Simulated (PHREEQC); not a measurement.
A made-up water analysis in mmol/kgw, 60 °C, pH 7.85, pe 0.5:

| constituent | mmol/kgw |
|---|---|
| Na | 1540 |
| K | 3.66 |
| Ca | 4.69 |
| Mg | 8.68 |
| Cl | 502 |
| S(6) | 12.9 |
| Alkalinity (meq/kgw) | 0.116 |
| Br | 0.497 |
| Si | 0.323 |
| Sr | 1.53 |

Cl is adjusted to close the charge balance.
Valence states are taken as typed.

Model: ion-association model, wateq4f.dat, run in PHREEQC.

The ionic strength comes out as 1.58 mol/kgw. What activity coefficients do KSO4-, K+, OH-, Mg+2, NaSO4- get?

KSO4- 0.62, K+ 0.56, OH- 0.53, Mg+2 0.31, NaSO4- 0.62.

No solid was allowed to form. The solution is supersaturated, for example in Celestite, Quartz (slow to form), so a real one may precipitate; this is no full list. Ionic strength above about 0.7 mol/kgw puts this run outside the model's range. Away from 25 °C the constants follow the database's enthalpies or fits; those with neither stay at their 25 °C values.
